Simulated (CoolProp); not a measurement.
A single-stage vapour-compression cycle with the fluid: evaporating at 314.15 K (dew point), condensing at 366.15 K (bubble point), superheat 5 K, subcooling 8 K, compressor efficiency 0.75, no pressure losses. The same conditions are run with several fluids, on thermodynamics alone (safety and materials aside).

Values from CoolProp's reference Helmholtz-energy equation of state of each fluid (R124: de Vries 1995; R113: Marx 1992; sulfur dioxide: Gao 2016; isohexane: Lemmon 2006; isopentane: Lemmon 2006; R152A: Outcalt 1996).

| fluid | cooling COP | pressure ratio | discharge temperature (K) | refrigerating effect (kJ/kg) | volumetric capacity (kJ/m³) |
|---|---|---|---|---|---|
| R124 | 3.29 | 3.39 | 373.3 | 85.9 | (withheld) |
| R113 | (withheld) | (withheld) | 366.2 | 108 | 637 |
| sulfur dioxide | 3.75 | 3.70 | (withheld) | 278 | 4790 |
| isohexane | 3.75 | 4.92 | 366.1 | 239 | 420 |
| isopentane | 3.68 | (withheld) | 366.2 | 232 | 1040 |
| R152A | 3.34 | (withheld) | 389.6 | 175 | 4930 |

**Question.** Some entries are withheld; supply them.

**Answer.** 
- R124, volumetric capacity (kJ/m³): 3130
- R113, cooling COP: 3.83
- R113, pressure ratio: 4.56
- sulfur dioxide, discharge temperature (K): 441.1
- isopentane, pressure ratio: 3.96
- R152A, pressure ratio: 3.27

The compression ends wet for: R113; isohexane; isopentane.
